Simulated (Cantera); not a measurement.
Input (Python, Cantera):

```python
import numpy as np
import cantera as ct

gas = ct.Solution("gri30.yaml")
gas.TPX = 1648, 2600000, {'CH4': 1, 'O2': 1.33, 'N2': 5.47}
reactor = ct.IdealGasReactor(gas, energy="on", clone=False)
net = ct.ReactorNet([reactor])
net.rtol, net.atol = 1e-08, 1e-16
show = ['CH4', 'O2', 'CO2', 'H2O2', 'CH2O', 'HCO']
times = np.geomspace(3e-06, 7, 13)

steps = ct.SolutionArray(gas, extra=["t"])
rows = []
print(f"{'t/s':>10s}{'T/K':>9s}{'P/Pa':>11s}" + "".join(f"{s:>11s}" for s in show))
for t in times:
    while net.time < t:
        t_next = net.step()
        steps.append(gas.state, t=t_next)
    rows.append([np.interp(t, steps.t, y) for y in (steps.T, steps.P, *steps(*show).X.T)])
    print(f"{t:10.3e}{rows[-1][0]:9.1f}{rows[-1][1]:11.4g}" + "".join(f"{x:11.3e}" for x in rows[-1][2:]))
rate = np.gradient(steps.T, steps.t)
print("integrator steps:", len(steps.t))
if steps.T.max() > steps.T[0] + 200:
    print(f"time of steepest temperature rise: {steps.t[rate.argmax()]:.4e} s")
gas.TPX = 1648, 2600000, {'CH4': 1, 'O2': 1.33, 'N2': 5.47}
gas.equilibrate("UV")
print(f"equilibrium (UV): T = {gas.T:.1f} K  " + "  ".join(f"{s} {gas[s].X[0]:.3e}" for s in show))
```

Output:

```
       t/s      T/K       P/Pa        CH4         O2        CO2       H2O2       CH2O        HCO
 3.000e-06   1648.0    2.6e+06  1.279e-01  1.704e-01  1.370e-07  1.031e-06  6.829e-05  5.228e-09
 1.018e-05   1656.3  2.614e+06  1.257e-01  1.692e-01  4.867e-06  3.094e-06  7.840e-04  1.231e-07
 3.455e-05   3180.5  5.509e+06  2.159e-10  5.926e-04  2.637e-02  6.302e-07  1.401e-07  3.028e-06
 1.173e-04   3173.8  5.499e+06  2.267e-10  5.576e-04  2.615e-02  6.035e-07  1.413e-07  3.010e-06
 3.979e-04   3173.8  5.499e+06  2.267e-10  5.576e-04  2.615e-02  6.035e-07  1.413e-07  3.010e-06
 1.350e-03   3173.8  5.499e+06  2.267e-10  5.576e-04  2.615e-02  6.035e-07  1.413e-07  3.010e-06
 4.583e-03   3173.8  5.499e+06  2.267e-10  5.576e-04  2.615e-02  6.035e-07  1.413e-07  3.010e-06
 1.555e-02   3173.8  5.499e+06  2.267e-10  5.576e-04  2.615e-02  6.035e-07  1.413e-07  3.010e-06
 5.278e-02   3173.8  5.499e+06  2.267e-10  5.576e-04  2.615e-02  6.035e-07  1.413e-07  3.010e-06
 1.791e-01   3173.8  5.499e+06  2.267e-10  5.576e-04  2.615e-02  6.035e-07  1.413e-07  3.010e-06
 6.078e-01   3173.8  5.499e+06  2.267e-10  5.576e-04  2.615e-02  6.035e-07  1.413e-07  3.010e-06
 2.063e+00   3173.8  5.499e+06  2.267e-10  5.576e-04  2.615e-02  6.035e-07  1.413e-07  3.010e-06
 7.000e+00   3173.8  5.499e+06  2.267e-10  5.576e-04  2.615e-02  6.035e-07  1.413e-07  3.010e-06
integrator steps: 1865
time of steepest temperature rise: 2.6225e-05 s
equilibrium (UV): T = 3173.8 K  CH4 2.573e-10  O2 5.576e-04  CO2 2.615e-02  H2O2 6.035e-07  CH2O 1.413e-07  HCO 3.010e-06
```

Model: GRI-Mech 3.0 (53 species, 325 reactions), integrated in Cantera. The pressure lies above the range GRI-Mech 3.0 was tuned for (to about 10 atm). Above 3000 K some thermodynamic fits are extrapolated.
